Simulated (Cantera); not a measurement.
An adiabatic, constant-volume homogeneous reactor starts with 9.77 % CH4, 3.52 % H2, 11.7 % O2, 72.8 % N2, 2.25 % H2O, equivalence ratio 1.8, at 1700 K and 0.987 atm.

Computed with Cantera and GRI-Mech 3.0 (53 species, 325 reactions).

**Question.** Predict: time of steepest temperature rise; temperature at 0.100 s; equilibrium temperature; x(H2) at 0.100 s; x(O2) at 0.100 s; x(HCO) at 0.100 s; x(H2O2) at 0.100 s; x(CH2O) at 0.100 s; x(H) at 0.100 s.

**Answer.** 
```json
{
 "time_of_steepest_temperature_rise": "0.170 ms",
 "temperature at 0.100 s": "2709 K",
 "equilibrium_temperature": "2709 K",
 "x(H2) at 0.100 s": "0.0975 (gas-phase equilibrium 0.0975)",
 "x(O2) at 0.100 s": "0.000221 (gas-phase equilibrium 0.000221)",
 "x(HCO) at 0.100 s": "1.96e-7 (gas-phase equilibrium 1.96e-7)",
 "x(H2O2) at 0.100 s": "2.62e-8 (gas-phase equilibrium 2.62e-8)",
 "x(CH2O) at 0.100 s": "5.12e-9 (gas-phase equilibrium 5.12e-9)",
 "x(H) at 0.100 s": "0.0140 (gas-phase equilibrium 0.0140)"
}
```
